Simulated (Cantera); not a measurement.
## Adiabatic ignition

An adiabatic, constant-pressure homogeneous reactor starts with CH3OH : O2 : N2 = 1 : 3.66 : 13.8 (molar parts), equivalence ratio 0.41, at 1800 K and 180000 Pa.

Detailed kinetics in Cantera: GRI-Mech 3.0 (53 species, 325 reactions). GRI-Mech 3.0 was tuned for natural gas; its chemistry of methanol as a main component is partial and can be far from experiment.

```tsv
t (s)	T (K)	x CH3OH	x O2	x H	x H2O2	x CH2O
3.00e-6	1800	0.0525	0.197	1.08e-5	2.40e-5	0.00126
1.50e-5	1888	0.0266	0.179	8.91e-5	0.000258	0.0152
7.54e-5	2431	<1e-12	0.110	0.00361	2.22e-7	1.82e-11
0.000378	2561	<1e-12	0.111	0.00103	3.42e-7	6.70e-12
0.00189	2557	<1e-12	0.109	0.000995	3.38e-7	6.47e-12
0.00950	2543	<1e-12	0.105	0.000922	3.24e-7	5.97e-12
0.0476	2539	<1e-12	0.103	0.000899	3.19e-7	5.81e-12
0.239	2539	<1e-12	0.103	0.000899	3.19e-7	5.81e-12
1.20	2539	<1e-12	0.103	0.000899	3.19e-7	5.81e-12
6.00	2539	<1e-12	0.103	0.000899	3.19e-7	5.81e-12
```
x: mole fraction; the columns are a selection and need not sum to one.

- time of steepest temperature rise = 22.3 µs
- temperature at 6.00 s = 2539 K
- equilibrium temperature = 2539 K
- x(CH3OH) at 6.00 s = <1e-12 (gas-phase equilibrium <1e-12)
- x(O2) at 6.00 s = 0.103 (gas-phase equilibrium 0.103)
- x(H) at 6.00 s = 0.000899 (gas-phase equilibrium 0.000899)
